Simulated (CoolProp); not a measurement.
A single-stage vapour-compression cycle with the fluid: evaporating at 313.15 K (dew point), condensing at 339.15 K (bubble point), superheat 8 K, subcooling 8 K, compressor efficiency 0.85, no pressure losses. The same conditions are run with several fluids, on thermodynamics alone (safety and materials aside).

Values from CoolProp's reference Helmholtz-energy equation of state of each fluid (trans-2-butene: Lemmon 2005; 1-butene: Lemmon 2005; n-perfluorobutane: Gao 2022; chlorine: Thol 2021; fluoroethane (R161): Wu 2012; isohexane: Lemmon 2006).

### Question
Rank trans-2-butene, 1-butene, n-perfluorobutane, chlorine, fluoroethane (R161), isohexane by cooling COP, highest first.

### Answer
isohexane (9.86), trans-2-butene (9.66), 1-butene (9.58), chlorine (9.16), n-perfluorobutane (9.05), fluoroethane (R161) (8.92)

| fluid | pressure ratio | discharge temperature (K) | refrigerating effect (kJ/kg) | volumetric capacity (kJ/m³) |
|---|---|---|---|---|
| trans-2-butene | 1.97 | 347.6 | 335 | 2840 |
| 1-butene | 1.92 | 347.6 | 313 | 3360 |
| n-perfluorobutane | 1.98 | 339.1 | 68.0 | 2910 |
| chlorine | 1.79 | 377.9 | 222 | 7690 |
| fluoroethane (R161) | 1.81 | 357.1 | 281 | 8560 |
| isohexane | 2.39 | 340.3 | 309 | 520 |

The compression ends wet for: n-perfluorobutane.
